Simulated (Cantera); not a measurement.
Cantera with NASA thermochemical tables; ideal gases at 1 bar, condensed phases pure. Values are per mole of reaction as written; species without (g) are pure solids or liquids, kept so even where they would boil at 1 bar.

**Question.** Between 975 and 1775 K, where is each reaction favourable under standard conditions?
- NO2(g) + 4 H(g) + Cr2N → 2 CrN + 2 H2O(g)
- O3(g) + 6 Cr2N → 12 Cr + 3 N2O(g)
- Cr2O3 + 4 H(g) + N2O(g) → 2 H2O2(g) + 2 CrN

**Answer.** 
- NO2(g) + 4 H(g) + Cr2N → 2 CrN + 2 H2O(g): ΔG° is -1180 kJ at 975 K and -890 kJ at 1775 K; it stays negative (K > 1). ΔH° is -1551 kJ and ΔS° -373 J/K at 1775 K.
- O3(g) + 6 Cr2N → 12 Cr + 3 N2O(g): ΔG° is 573 kJ at 975 K and 378 kJ at 1775 K; it stays positive (K < 1). ΔH° is 804 kJ and ΔS° 240 J/K at 1775 K.
- Cr2O3 + 4 H(g) + N2O(g) → 2 H2O2(g) + 2 CrN: ΔG° is -93 kJ at 975 K and 130 kJ at 1775 K; it changes sign between 1275 and 1375 K. ΔH° is -376 kJ and ΔS° -285 J/K at 1775 K.
